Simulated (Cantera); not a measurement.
Predominance diagram of Al at 552 °C against the partial pressures of O2 and N2 (log10, bar). Source: NASA polynomial tables (part measured, part estimated), evaluated in Cantera. Candidates: Al(s), AlN(s), Al2O3(s). Only these pure phases compete in this equilibrium. 

Question: Which phase is stable at these pairs, and which metal-bearing vapour leads over it? (-44, -24); (-20, 1); (-2, -22.1); (-20, -20.2); (-41, 1); (-11, 1); (-23, -4.8)

Answer: 
```json
[
 {"log p(O2)": "-44", "log p(N2)": "-24", "phase": "Al2O3(s)", "chief vapour": "Al", "log p (bar)": "-25.7"},
 {"log p(O2)": "-20", "log p(N2)": "1", "phase": "Al2O3(s)", "chief vapour": "AlO", "log p (bar)": "-39.7"},
 {"log p(O2)": "-2", "log p(N2)": "-22.1", "phase": "Al2O3(s)", "chief vapour": "AlO2", "log p (bar)": "-39.0"},
 {"log p(O2)": "-20", "log p(N2)": "-20.2", "phase": "Al2O3(s)", "chief vapour": "AlO", "log p (bar)": "-39.7"},
 {"log p(O2)": "-41", "log p(N2)": "1", "phase": "AlN(s)", "chief vapour": "Al", "log p (bar)": "-29.0"},
 {"log p(O2)": "-11", "log p(N2)": "1", "phase": "Al2O3(s)", "chief vapour": "AlO2", "log p (bar)": "-41.2"},
 {"log p(O2)": "-23", "log p(N2)": "-4.8", "phase": "Al2O3(s)", "chief vapour": "AlO", "log p (bar)": "-38.9"}
]
```
